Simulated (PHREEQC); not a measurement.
Dissolve 1.6 mmol/kgw TMAH and 4 mmol/kgw Na2CO3 at 20 °C. Closed to the air; pH follows from the charge balance.

Model: ion-association model, wateq4f.dat, run in PHREEQC.

**Question.** Give the saturation index SI = log(IAP/K) of Natron (Na2CO3:10H2O), Nahcolite (NaHCO3), before anything precipitates. Which could form?

**Answer.** Natron -5.46; Nahcolite -5.22. All of them are undersaturated. (pH 11.38.)

(CH3)4N+ isn't in the database: it is added as a free cation with an ion size of 4 Å.
